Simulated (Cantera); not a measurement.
## Thermodynamics of thermal oxidation and active oxidation of silicon, feed Si + H2O + H2 + N2O

Feed: 1 mol Si, 0.026 mol H2O, 7.9 mol H2, 0.053 mol N2O.

Method: chemical equilibrium by Gibbs-energy minimisation in Cantera with the NASA 1993 tables (ideal gas, pure condensed phases). Candidate condensed phases: H2O, Si, SiO2, Si2N2O, Si3N4; 35 gas species. Each liquid is taken as pure. Mutual solubility and eutectic melting of coexisting phases are not modelled. The tables hold silica as quartz up to 1696 K and as liquid above; real silica turns to tridymite and cristobalite and melts near 1996 K. Gases not in the tables: Si(OH)4. Rates play no part.

**Question.** Map the stable condensed phases over T = 1000, 1100, 1200, 1300, 1400, 1500, 1600, 1700, 1800, 1900, 2000, 2100, 2200 K and P in Pa = 0.10, 0.60, 3.6, 22, 130, 770, 4600, 28000, 170000, 1000000.

**Answer.** 
```
T in K \ P in Pa
            0.10    0.60     3.6      22     130     770    4600   28000  170000 1000000
   2200        A       A       A       A       A       B       B       B       B       B
   2100        A       A       A       A       A       B       B       B       B       B
   2000        A       A       A       A       B       B       B       B       B       C
   1900        A       A       A       B       B       B       B       B       C       C
   1800        A       A       B       B       B       B       B       C       C       C
   1700        A       A       B       B       B       B       C       C       C       D
   1600        B       B       B       B       B       C       C       C       D       D
   1500        B       B       B       B       C       C       C       D       D       D
   1400        B       B       B       C       C       C       D       D       D       D
   1300        B       C       C       C       C       D       D       D       D       D
   1200        C       C       C       D       D       D       D       D       D       D
   1100        C       C       D       D       D       D       D       D       D       D
   1000        D       D       D       D       D       D       D       D       D       D
```
A: gas only; B: Si; C: Si + Si2N2O; D: Si + SiO2 + Si2N2O.
